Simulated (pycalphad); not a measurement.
Computed with pycalphad from the COST 507 light-alloy database (1999), at 1 atm. These are 1990s assessments: newer ones move some temperatures and phases.

# Al-4.904Si-1.209C (wt.%): equilibrium cooling sequence

| T (°C) | phases above | phases below |
|---|---|---|
| 1006.5 | AL4C3 + liquid | AL4C3 + AL8SIC7 + liquid |
| 980.4 | AL4C3 + AL8SIC7 + liquid | AL8SIC7 + liquid |
| 631.5 | AL8SIC7 + liquid | AL8SIC7 + fcc + liquid |
| 604.5 | AL8SIC7 + fcc + liquid | AL4SIC4 + fcc + liquid |
| 577.0 | AL4SIC4 + fcc + liquid | AL4SIC4 + diamond (Si) + fcc |
| 424 ± 1 | AL4SIC4 + diamond (Si) + fcc | AL8SIC7 + diamond (Si) + fcc |

Changes were sought between steps of 75 K, so a narrower field can be missed. At the top of the range, 1577 °C, the alloy is not yet fully liquid: it holds liquid + AL4C3.

Database names, with the compositions (at.%) that they take in these runs: AL4C3: Al 57 C 43; AL8SIC7: Al 50 C 44 Si 6; AL4SIC4: Al 44 C 44 Si 11.
